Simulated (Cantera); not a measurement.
Gas-phase reforming

An isothermal, constant-pressure homogeneous reactor starts with CH4 : CO2 : H2 : N2 = 1 : 1.2 : 0.29 : 0.02 (molar parts), at 1600 K and 8.30 bar.

Detailed kinetics in Cantera: GRI-Mech 3.0 (53 species, 325 reactions).

```tsv
t (s)	x CH4	x CO2	x H2	x CH3	x H2O2
9.00e-5	0.397	0.478	0.116	0.000178	<1e-12
0.000331	0.394	0.476	0.117	0.000222	<1e-12
0.00122	0.380	0.468	0.125	0.000229	<1e-12
0.00447	0.333	0.436	0.152	0.000200	<1e-12
0.0164	0.227	0.334	0.190	0.000145	<1e-12
0.0604	0.103	0.159	0.189	8.28e-5	<1e-12
0.222	0.0745	0.0986	0.220	6.16e-5	<1e-12
0.816	0.0738	0.0683	0.280	5.37e-5	<1e-12
3.00	0.0572	0.0401	0.352	3.71e-5	<1e-12
```
x: mole fraction; the columns are a selection and need not sum to one.

Equilibrium at this temperature and pressure: CH4 0.000147, CO2 0.0112, H2 0.474, CH3 8.21e-8, H2O2 <1e-12 (gas phase only).
